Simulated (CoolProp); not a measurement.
A simple Rankine cycle with acetone: condensing at 317.15 K, boiler at 1.97 MPa, turbine inlet 457.7 K, turbine efficiency 0.65, pump efficiency 0.7, no recuperator. Each further row changes one setting.

Values from CoolProp's reference Helmholtz-energy equation of state, Lemmon 2006. It is a short technical equation, of lower accuracy than the large ones.

```json
[
 {"case": "as stated", "thermal efficiency (%)": "15.1", "net work (kJ/kg)": "?", "heat in (kJ/kg)": "659", "turbine exit temperature (K)": "?", "volume ratio over the turbine": "31.9"},
 {"case": "turbine inlet 477.7 K", "thermal efficiency (%)": "15.5", "net work (kJ/kg)": "110", "heat in (kJ/kg)": "710", "turbine exit temperature (K)": "373.6", "volume ratio over the turbine": "30.4"},
 {"case": "condensing temperature 309.15 K", "thermal efficiency (%)": "16.0", "net work (kJ/kg)": "108", "heat in (kJ/kg)": "676", "turbine exit temperature (K)": "340.1", "volume ratio over the turbine": "42.8"},
 {"case": "boiler pressure 1.38 MPa", "thermal efficiency (%)": "14.3", "net work (kJ/kg)": "98.4", "heat in (kJ/kg)": "690", "turbine exit temperature (K)": "368.2", "volume ratio over the turbine": "?"},
 {"case": "turbine efficiency 0.55", "thermal efficiency (%)": "?", "net work (kJ/kg)": "83.7", "heat in (kJ/kg)": "659", "turbine exit temperature (K)": "357.4", "volume ratio over the turbine": "33.0"}
]
```

### Question
Some entries are withheld; supply them.

### Answer

- as stated, net work (kJ/kg): 99.5
- as stated, turbine exit temperature (K): 346.9
- boiler pressure 1.38 MPa, volume ratio over the turbine: 20.5
- turbine efficiency 0.55, thermal efficiency (%): 12.7
